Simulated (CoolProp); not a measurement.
A single-stage vapour-compression cycle with the fluid: evaporating at 285.15 K (dew point), condensing at 331.15 K (bubble point), superheat 10 K, subcooling 8 K, compressor efficiency 0.7, no pressure losses. The same conditions are run with several fluids, on thermodynamics alone (safety and materials aside).

Model: reference Helmholtz-energy equation of state of each fluid (isopentane: Lemmon 2006; R227EA: Lemmon 2016; acetone: Lemmon 2006; n-hexane: Thol 2019; C3F8 (R218): Lemmon 2006; R141b: Lemmon 2006), in CoolProp.

```
fluid        cooling COP  pressure ratio  discharge temperature (K)  refrigerating effect (kJ/kg)  volumetric capacity (kJ/m³)
-----------  -----------  --------------  -------------------------  ----------------------------  ---------------------------
isopentane          3.83            4.57                      341.6                           284                          485
R227EA              3.39            3.74                      336.2                          81.3                         1850
acetone             3.96               ?                      383.2                           478                          196
n-hexane            3.88               ?                      341.7                             ?                          120
C3F8 (R218)         2.81            3.23                      334.9                          47.1                         2560
R141b                  ?            4.92                      360.9                           196                          449
```

Some entries are withheld; supply them.


- acetone, pressure ratio: 6.36
- n-hexane, pressure ratio: 6.43
- n-hexane, refrigerating effect (kJ/kg): 304
- R141b, cooling COP: 3.93
